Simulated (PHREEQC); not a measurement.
PHREEQC input (ion-association model, phreeqc.dat):

```
SOLUTION 1
  temp 25
  pressure 10
  units mmol/kgw
  pH 7 charge
  S(6) 0.88
  Ca 0.77
  Na 0.22
END
```

Output (species under 1e-12 mol/kgw left out):

```
Initial solution 1.

-----------------------------Solution composition------------------------------

	Elements           Molality       Moles

	Ca                7.700e-04   7.700e-04
	Na                2.200e-04   2.200e-04
	S(6)              8.800e-04   8.800e-04

----------------------------Description of solution----------------------------

                                       pH  =   7.006      Charge balance
                                       pe  =   4.000
    Specific Conductance (µS/cm,  25°C)  = 208
                        Density (g/cm³)  =   0.99757
                               Volume (L)  =   1.00256
                        Activity of water  =   1.000
                 Ionic strength (mol/kgw)  =   3.156e-03
                       Mass of water (kg)  =   1.000e+00
                 Total alkalinity (eq/kg)  =   1.134e-19
                       Temperature (°C)  =  25.00
                           Pressure (atm)  = 10.00
                  Electrical balance (eq)  =  -9.451e-15
 Percent error, 100*(Cat-|An|)/(Cat+|An|)  =  -0.00
                               Iterations  =   4
                                  Total H  = 1.110124e+02
                                  Total O  = 5.550974e+01

----------------------------Distribution of species----------------------------

                                               Log       Log       Log    mole V
   Species          Molality    Activity  Molality  Activity     Gamma  cm³/mol

   OH-             1.100e-07   1.034e-07    -6.959    -6.986    -0.027     -4.05
   H+              1.045e-07   9.871e-08    -6.981    -7.006    -0.025      0.00
   H2O             5.551e+01   1.000e+00     1.744    -0.000     0.000     18.06
Ca            7.700e-04
   Ca+2            7.069e-04   5.559e-04    -3.151    -3.255    -0.104    -17.99
   CaSO4           6.306e-05   6.310e-05    -4.200    -4.200     0.000      7.53
   CaOH+           9.938e-10   9.347e-10    -9.003    -9.029    -0.027     (0)
   CaHSO4+         4.365e-11   4.106e-11   -10.360   -10.387    -0.027     (0)
Na            2.200e-04
   Na+             2.193e-04   2.064e-04    -3.659    -3.685    -0.026     -1.41
   NaSO4-          7.037e-07   6.627e-07    -6.153    -6.179    -0.026     13.88
S(6)          8.800e-04
   SO4-2           8.162e-04   6.409e-04    -3.088    -3.193    -0.105     14.56
   CaSO4           6.306e-05   6.310e-05    -4.200    -4.200     0.000      7.53
   NaSO4-          7.037e-07   6.627e-07    -6.153    -6.179    -0.026     13.88
   HSO4-           6.478e-09   6.093e-09    -8.189    -8.215    -0.027     40.28
   CaHSO4+         4.365e-11   4.106e-11   -10.360   -10.387    -0.027     (0)

------------------------------Saturation indices-------------------------------

  Phase               SI** log IAP   log K(298 K,  10 atm)

  Gypsum           -1.87     -6.45   -4.57  CaSO4:2H2O
  H2(g)           -22.06    -25.17   -3.11  H2
  H2O(g)           -1.50     -0.00    1.50  H2O
  O2(g)           -39.16    -42.06   -2.90  O2

**For a gas, SI = log10(fugacity). Fugacity = pressure * phi / 1 atm.
  For ideal gases, phi = 1.
```

No solid was allowed to form. Rows of some solids may be left out of the saturation table. The pe isn't typed and stays at its default of 4, so the indices of metals, sulfur and redox gases mean little.
